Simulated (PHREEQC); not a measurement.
0.58 g of hydrous ferric oxide (600 m²/g; 0.2 weak and 0.005 strong sites per Fe, Dzombak-Morel constants, diffuse double layer) in 1 kg of water with 0.001 mol/kgw of an inert sodium salt and 0.00032 mol CdCl2 and 2.7e-05 mol Ag2SO4, at 25 °C; the pH is set by adding NaOH or the inert anion's acid. Oxygen is held at 0.21 atm. The system is closed to CO2. Nothing may precipitate in this run.

The series has 17 steps of pH, from 3 to 9.

Model: ion-association model, wateq4f.dat, run in PHREEQC.

Q: Near which pH is half of the Cd sorbed, and on which side is more sorbed?

A: Near pH 7.1, with more sorbed at higher pH.

Q: Near which pH is half of the S sorbed, and on which side is more sorbed?

A: Near pH 7.1, with more sorbed at lower pH.

Q: Near which pH is half of the Ag sorbed, and on which side is more sorbed?

A: Near pH 8.8, with more sorbed at higher pH.

Along this series the solution becomes supersaturated in solids that the run did not let form, among them Cerargyrite. Species that the database lacks are ignored. The oxide is taken as insoluble; below pH 4 it would dissolve.
